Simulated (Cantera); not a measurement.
A freely propagating, adiabatic, planar premixed flame of 7.75 % C2H4, 19.4 % O2, 72.9 % N2, equivalence ratio 1.2, unburnt at 575 K and 0.920 bar; multicomponent+Soret transport, grid criteria slope 0.08 and curve 0.16, no radiation.

Cantera simulation using GRI-Mech 3.0 (53 species, 325 reactions); the numbers are that mechanism's predictions, not measurements. GRI-Mech 3.0 was tuned for natural gas; its chemistry of ethylene as a main component is partial and can be far from experiment. Burning velocities carry a grid error of a few per cent, more on coarse grids.

x: mole fraction of selected species; z is measured from the peak of heat release.

```csv
z (mm),T (K),u (m/s),x C2H4,x O2,x C2H,x CH3,x CO,x H2O2
-0.727,575,2.57,0.0775,0.194,<1e-8,<1e-8,2.63e-7,<1e-8
-0.485,575,2.57,0.0775,0.194,<1e-8,3.50e-8,5.12e-6,7.78e-8
-0.363,576,2.58,0.0774,0.193,<1e-8,2.41e-7,4.36e-5,6.63e-7
-0.242,588,2.64,0.0770,0.192,<1e-8,2.27e-6,0.000590,8.44e-6
-0.121,848,3.88,0.0666,0.170,<1e-8,0.000252,0.0146,9.29e-5
-0.0606,1289,6.04,0.0413,0.127,2.37e-7,0.00110,0.0462,9.01e-5
0,1722,8.26,0.0129,0.0791,8.02e-6,0.00149,0.0842,4.67e-6
0.0606,1985,9.65,0.00156,0.0455,1.73e-5,0.000679,0.104,5.79e-7
0.121,2082,10.1,8.06e-5,0.0283,4.91e-6,0.000121,0.104,1.99e-7
0.242,2124,10.3,…,…,…,…,…,…
0.485,2162,10.4,<1e-8,…,<1e-8,<1e-8,0.0800,…
0.969,2209,10.6,<1e-8,0.0114,<1e-8,<1e-8,0.0764,1.08e-7
1.94,2272,10.9,<1e-8,0.00974,<1e-8,<1e-8,0.0749,8.91e-8
```

Q: Fill in the missing entries.

A: 
- 0.242, x C2H4: 8.06e-8
- 0.242, x O2: 0.0172
- 0.242, x C2H: 3.25e-8
- 0.242, x CH3: 1.06e-6
- 0.242, x CO: 0.0909
- 0.242, x H2O2: 1.46e-7
- 0.485, x O2: 0.0132
- 0.485, x H2O2: 1.27e-7
